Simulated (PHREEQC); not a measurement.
PHREEQC input (ion-association model, phreeqc.dat):

```
SOLUTION 1
  temp 85
  units mol/kgw
  pH 7 charge
  S(6) 0.00122
  Na 0.0012322
  F 1.22e-05
  Cl 1.44e-05
  K 1.44e-05
END
```

Output (species under 1e-10 mol/kgw left out):

```
Initial solution 1.

-----------------------------Solution composition------------------------------

	Elements           Molality       Moles

	Cl                1.440e-05   1.440e-05
	F                 1.220e-05   1.220e-05
	K                 1.440e-05   1.440e-05
	Na                1.232e-03   1.232e-03
	S(6)              1.220e-03   1.220e-03

----------------------------Description of solution----------------------------

                                       pH  =   3.066      Charge balance
                                       pe  =   4.000
    Specific Conductance (µS/cm,  85°C)  = 1373
                        Density (g/cm³)  =   0.96873
                               Volume (L)  =   1.03244
                        Activity of water  =   1.000
                 Ionic strength (mol/kgw)  =   3.072e-03
                       Mass of water (kg)  =   1.000e+00
                 Total alkalinity (eq/kg)  =  -1.220e-03
                       Temperature (°C)  =  85.00
                  Electrical balance (eq)  =  -4.337e-19
 Percent error, 100*(Cat-|An|)/(Cat+|An|)  =  -0.00
                               Iterations  =   8
                                  Total H  = 1.110137e+02
                                  Total O  = 5.551110e+01

----------------------------Distribution of species----------------------------

                                               Log       Log       Log    mole V
   Species          Molality    Activity  Molality  Activity     Gamma  cm³/mol

   H+              9.140e-04   8.581e-04    -3.039    -3.066    -0.027      0.00
   OH-             3.999e-10   3.732e-10    -9.398    -9.428    -0.030     -4.87
   H2O             5.551e+01   9.999e-01     1.744    -0.000     0.000     18.60
Cl            1.440e-05
   Cl-             1.440e-05   1.344e-05    -4.842    -4.872    -0.030     17.14
F             1.220e-05
   HF              9.735e-06   9.742e-06    -5.012    -5.011     0.000     13.97
   F-              2.463e-06   2.298e-06    -5.608    -5.639    -0.030     -2.94
   NaF             1.514e-09   1.515e-09    -8.820    -8.819     0.000      8.50
   HF2-            1.012e-10   9.444e-11    -9.995   -10.025    -0.030     22.15
K             1.440e-05
   K+              1.423e-05   1.328e-05    -4.847    -4.877    -0.030      9.99
   KSO4-           1.671e-07   1.563e-07    -6.777    -6.806    -0.029     33.76
Na            1.232e-03
   Na+             1.226e-03   1.146e-03    -2.911    -2.941    -0.030      0.18
   NaSO4-          5.904e-06   5.521e-06    -5.229    -5.258    -0.029      8.50
   NaF             1.514e-09   1.515e-09    -8.820    -8.819     0.000      8.50
S(6)          1.220e-03
   SO4-2           9.177e-04   7.005e-04    -3.037    -3.155    -0.117     14.67
   HSO4-           2.963e-04   2.766e-04    -3.528    -3.558    -0.030     41.21
   NaSO4-          5.904e-06   5.521e-06    -5.229    -5.258    -0.029      8.50
   KSO4-           1.671e-07   1.563e-07    -6.777    -6.806    -0.029     33.76

------------------------------Saturation indices-------------------------------

  Phase               SI** log IAP   log K(358 K,   1 atm)

  H2(g)           -14.38    -17.50   -3.12  H2
  H2O(g)           -0.25     -0.00    0.25  H2O
  Halite           -9.42     -7.81    1.61  NaCl
  O2(g)           -38.15    -41.26   -3.11  O2
  Sylvite         -10.90     -9.75    1.15  KCl

**For a gas, SI = log10(fugacity). Fugacity = pressure * phi / 1 atm.
  For ideal gases, phi = 1.
```

This is a speciation only: nothing precipitates in the calculation. Species that the database lacks are ignored. Constants without temperature data keep their 25 °C values here. Rows of some solids may be left out of the saturation table. The pe isn't typed and stays at its default of 4, so the indices of metals, sulfur and redox gases mean little. Solids whose constants lack an enthalpy keep their 25 °C log K in the table.
